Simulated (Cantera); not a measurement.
**Counterflow diffusion flame**

A counterflow diffusion flame at 0.570 bar, nozzles 20 mm apart: fuel side 100 % C2H4 at 500 K, oxidiser side 18.0 % O2, 82.0 % N2 at 575 K, fuel mass flux 1 times the oxidiser's; mixture-averaged transport, no radiation.

Computed with Cantera and GRI-Mech 3.0 (53 species, 325 reactions). GRI-Mech 3.0 was tuned for natural gas; its chemistry of ethylene as a main component is partial and can be far from experiment. GRI-Mech 3.0 has no aromatics or soot, which form on the fuel side of real flames. The maximum strain rate includes the flame's own expansion and is several times the mean.

```json
[
 {"oxidiser flux (kg/m²/s)": "0.14", "max strain (1/s)": "214", "mean strain (1/s)": "38.6", "T max (K)": "2067", "peak x OH": "0.00707", "peak x H": "0.00627", "peak x NO": "0.000303", "peak x CO": "0.0817", "peak x C2H2": "0.0817"},
 {"oxidiser flux (kg/m²/s)": "0.19", "max strain (1/s)": "282", "mean strain (1/s)": "52.4", "T max (K)": "2051", "peak x OH": "0.00697", "peak x H": "0.00655", "peak x NO": "0.000285", "peak x CO": "0.0808", "peak x C2H2": "0.0811"},
 {"oxidiser flux (kg/m²/s)": "0.25", "max strain (1/s)": "363", "mean strain (1/s)": "69.0", "T max (K)": "2039", "peak x OH": "0.00689", "peak x H": "0.00682", "peak x NO": "0.000268", "peak x CO": "0.0802", "peak x C2H2": "0.0805"},
 {"oxidiser flux (kg/m²/s)": "0.32", "max strain (1/s)": "454", "mean strain (1/s)": "88.3", "T max (K)": "2024", "peak x OH": "0.00676", "peak x H": "0.00703", "peak x NO": "0.000249", "peak x CO": "0.0797", "peak x C2H2": "0.0795"},
 {"oxidiser flux (kg/m²/s)": "0.43", "max strain (1/s)": "594", "mean strain (1/s)": "119", "T max (K)": "2008", "peak x OH": "0.00660", "peak x H": "0.00728", "peak x NO": "0.000225", "peak x CO": "0.0794", "peak x C2H2": "0.0783"},
 {"oxidiser flux (kg/m²/s)": "0.56", "max strain (1/s)": "755", "mean strain (1/s)": "155", "T max (K)": "1992", "peak x OH": "0.00643", "peak x H": "0.00747", "peak x NO": "0.000201", "peak x CO": "0.0795", "peak x C2H2": "0.0769"},
 {"oxidiser flux (kg/m²/s)": "0.74", "max strain (1/s)": "971", "mean strain (1/s)": "204", "T max (K)": "1971", "peak x OH": "0.00618", "peak x H": "0.00761", "peak x NO": "0.000174", "peak x CO": "0.0800", "peak x C2H2": "0.0750"},
 {"oxidiser flux (kg/m²/s)": "0.97", "max strain (1/s)": "1240", "mean strain (1/s)": "268", "T max (K)": "1948", "peak x OH": "0.00588", "peak x H": "0.00767", "peak x NO": "0.000146", "peak x CO": "0.0811", "peak x C2H2": "0.0725"}
]
```
x: mole fraction; the columns are a selection and need not sum to one.
